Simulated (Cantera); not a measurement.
A closed system holds: 1 mol acetone, 0.044 mol CO2, at 0.300 bar.

Method: chemical equilibrium by Gibbs-energy minimisation in Cantera with the NASA 1993 tables (ideal gas, pure condensed phases). Candidate condensed phases: C, C6H6, C7H8, C8H18, H2O; 131 gas species. Ions and electrons are included (thermal ionisation). The feed counts by its element totals alone. Rates play no part. All values below are at 2727 °C.

Base state: H2 0.518, CO 0.238, H 0.207, C2H2 (acetylene) 0.0322, C2H 0.00222, C3 0.00104, C4H2 0.000836, C 0.000169 (mole fractions); condensed: C(graphite).

Q: What changes in the equilibrium state with this change: 0.032 mol H2S added?

A: 
```
species           before     after
----------------  ------  --------
H2                 0.518     0.515
CO                 0.238     0.234
H                  0.207     0.207
CS                     0   0.00650
C2H2 (acetylene)  0.0322    0.0320
S                      0  0.000249
SH                     0  0.000121
H2S                    0   1.47e-5
C(graphite), mol    1.61      1.57
```
Further candidate phases: H2SO4, S.
